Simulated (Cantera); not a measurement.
Cantera run:

```python
import numpy as np
import cantera as ct

gas_names = """
    C CF CF2 CF3 CF4 CH CHF3 CH2 CH2F2 CH3 CH3F CH4 C2 C2F2 C2F4 C2H C2HF C2H2,acetylene C2H2,vinylidene
    C2H3,vinyl C2H4 C2H5 C2H6 C3 C3H3,propargyl C3H4,allene C3H4,propyne C3H4,cyclo- C3H5,allyl
    C3H6,propylene C3H6,cyclo- C3H7,n-propyl C3H7,i-propyl C3H8 C4 C4H2 C4H4,1,3-cyclo- C4H6,butadiene
    C4H6,2-butyne C4H6,cyclo- C4H8,1-butene C4H8,cis2-buten C4H8,tr2-butene C4H8,isobutene C4H8,cyclo-
    C4H9,n-butyl C4H9,i-butyl C4H9,s-butyl C4H9,t-butyl C4H10,isobutane C4H10,n-butane C5 C5H6,1,3cyclo-
    C5H8,cyclo- C5H10,1-pentene C5H10,cyclo- C5H11,pentyl C5H11,t-pentyl C5H12,n-pentane C5H12,i-pentane
    CH3C(CH3)2CH3 C6H2 C6H5,phenyl C6H6 C6H10,cyclo- C6H12,1-hexene C6H12,cyclo- C6H13,n-hexyl
    C7H7,benzyl C7H8 C7H14,1-heptene C7H15,n-heptyl C7H16,n-heptane C8H8,styrene C8H10,ethylbenz
    C8H16,1-octene C8H17,n-octyl C8H18,isooctane C8H18,n-octane C9H19,n-nonyl C10H8,naphthale
    C10H21,n-decyl C12H9,o-bipheny C12H10,bipheny F F2 H HF H2 H2F2 H3F3 H4F4 H5F5 H6F6 H7F7
""".split()
cond_names = """
    C(gr) C6H6(L) C7H8(L) C8H18(L),n-octa
""".split()


def load(file, names, dense=False):
    # The tables refer to 1 bar. Condensed volumes are neglected.
    table = {s.name: s for s in ct.Species.list_from_file(file)}
    out = []
    for n in names:
        d = dict(table[n].input_data)
        d["thermo"] = dict(d["thermo"], **{"reference-pressure": 1e5})
        if dense:
            d["equation-of-state"] = {"model": "constant-volume", "density": "1e6 g/cm^3"}
        out.append(ct.Species.from_dict(d))
    return out


gas = ct.Solution(thermo="ideal-gas", species=load("nasa_gas.yaml", gas_names))
cond = {s.name: ct.Solution(thermo="fixed-stoichiometry", species=[s], name=s.name)
        for s in load("nasa_condensed.yaml", cond_names, dense=True)}
atoms = {
    'CHF3': {'C': 1, 'H': 1, 'F': 3},
    'F2': {'F': 2},
    'H2': {'H': 2},
}
top_T = {'C(gr)': 4500}  # K; cautious upper limits of use, not melting points


def equilibrate(T, P, feed):
    n = {}
    for name, mol in feed.items():
        for a, k in atoms[name].items():
            n[a] = n.get(a, 0.0) + k * mol
    gas.TPX = T, P, n
    mass = sum(n.values()) * gas.mean_molecular_weight
    gas.equilibrate("TP")
    valid = [c for c in cond.values() if c.min_temp <= T <= top_T.get(c.name, c.max_temp)]
    mix = ct.Mixture([(gas, mass / gas.mean_molecular_weight)] + [(c, 0.0) for c in valid])
    mix.T, mix.P = T, P
    mix.equilibrate("TP", solver="vcs", rtol=1e-11, max_steps=5000)
    return mix


results = []
feed = {'CHF3': 1, 'F2': 0.94, 'H2': 7.9}  # mol
for P in [1, 3.6, 13, 46, 170, 600, 2200, 7700, 28000, 100000]:
    for T in [1575, 1675, 1775, 1875, 1975, 2075, 2175, 2275, 2375, 2475, 2575, 2675, 2775, 2875]:
        mix = equilibrate(T, P, feed)
        results.append((T, P, feed, dict(zip(mix.species_names, mix.species_moles))))

for T, P, feed, n in results:
    print(f"{T:7g} {P:10.4g}  " + (" + ".join(c for c in cond_names if n.get(c, 0) > 1e-12) or "gas only"))
```

Result:

```
   1575          1  C(gr)
   1675          1  C(gr)
   1775          1  C(gr)
   1875          1  C(gr)
   1975          1  C(gr)
   2075          1  C(gr)
   2175          1  C(gr)
   2275          1  C(gr)
   2375          1  C(gr)
   2475          1  gas only
   2575          1  gas only
   2675          1  gas only
   2775          1  gas only
   2875          1  gas only
   1575        3.6  C(gr)
   1675        3.6  C(gr)
   1775        3.6  C(gr)
   1875        3.6  C(gr)
   1975        3.6  C(gr)
   2075        3.6  C(gr)
   2175        3.6  C(gr)
   2275        3.6  C(gr)
   2375        3.6  C(gr)
   2475        3.6  C(gr)
   2575        3.6  gas only
   2675        3.6  gas only
   2775        3.6  gas only
   2875        3.6  gas only
   1575         13  C(gr)
   1675         13  C(gr)
   1775         13  C(gr)
   1875         13  C(gr)
   1975         13  C(gr)
   2075         13  C(gr)
   2175         13  C(gr)
   2275         13  C(gr)
   2375         13  C(gr)
   2475         13  C(gr)
   2575         13  C(gr)
   2675         13  gas only
   2775         13  gas only
   2875         13  gas only
   1575         46  C(gr)
   1675         46  C(gr)
   1775         46  C(gr)
   1875         46  C(gr)
   1975         46  C(gr)
   2075         46  C(gr)
   2175         46  C(gr)
   2275         46  C(gr)
   2375         46  C(gr)
   2475         46  C(gr)
   2575         46  C(gr)
   2675         46  C(gr)
   2775         46  gas only
   2875         46  gas only
   1575        170  C(gr)
   1675        170  C(gr)
   1775        170  C(gr)
   1875        170  C(gr)
   1975        170  C(gr)
   2075        170  C(gr)
   2175        170  C(gr)
   2275        170  C(gr)
   2375        170  C(gr)
   2475        170  C(gr)
   2575        170  C(gr)
   2675        170  C(gr)
   2775        170  C(gr)
   2875        170  gas only
   1575        600  C(gr)
   1675        600  C(gr)
   1775        600  C(gr)
   1875        600  C(gr)
   1975        600  C(gr)
   2075        600  C(gr)
   2175        600  C(gr)
   2275        600  C(gr)
   2375        600  C(gr)
   2475        600  C(gr)
   2575        600  C(gr)
   2675        600  C(gr)
   2775        600  C(gr)
   2875        600  C(gr)
   1575       2200  C(gr)
   1675       2200  C(gr)
   1775       2200  C(gr)
   1875       2200  C(gr)
   1975       2200  C(gr)
   2075       2200  C(gr)
   2175       2200  C(gr)
   2275       2200  C(gr)
   2375       2200  C(gr)
   2475       2200  C(gr)
   2575       2200  C(gr)
   2675       2200  C(gr)
   2775       2200  C(gr)
   2875       2200  C(gr)
   1575       7700  C(gr)
   1675       7700  C(gr)
   1775       7700  C(gr)
   1875       7700  C(gr)
   1975       7700  C(gr)
   2075       7700  C(gr)
   2175       7700  C(gr)
   2275       7700  C(gr)
   2375       7700  C(gr)
   2475       7700  C(gr)
   2575       7700  C(gr)
   2675       7700  C(gr)
   2775       7700  C(gr)
   2875       7700  C(gr)
   1575    2.8e+04  C(gr)
   1675    2.8e+04  C(gr)
   1775    2.8e+04  C(gr)
   1875    2.8e+04  C(gr)
   1975    2.8e+04  C(gr)
   2075    2.8e+04  C(gr)
   2175    2.8e+04  C(gr)
   2275    2.8e+04  C(gr)
   2375    2.8e+04  C(gr)
   2475    2.8e+04  C(gr)
   2575    2.8e+04  C(gr)
   2675    2.8e+04  C(gr)
   2775    2.8e+04  C(gr)
   2875    2.8e+04  C(gr)
   1575      1e+05  C(gr)
   1675      1e+05  C(gr)
   1775      1e+05  C(gr)
   1875      1e+05  C(gr)
   1975      1e+05  C(gr)
   2075      1e+05  C(gr)
   2175      1e+05  C(gr)
   2275      1e+05  C(gr)
   2375      1e+05  C(gr)
   2475      1e+05  C(gr)
   2575      1e+05  C(gr)
   2675      1e+05  C(gr)
   2775      1e+05  C(gr)
   2875      1e+05  C(gr)
```

Equilibrium computed with Cantera from the NASA thermochemical tables; the gas is ideal and each condensed phase is pure.
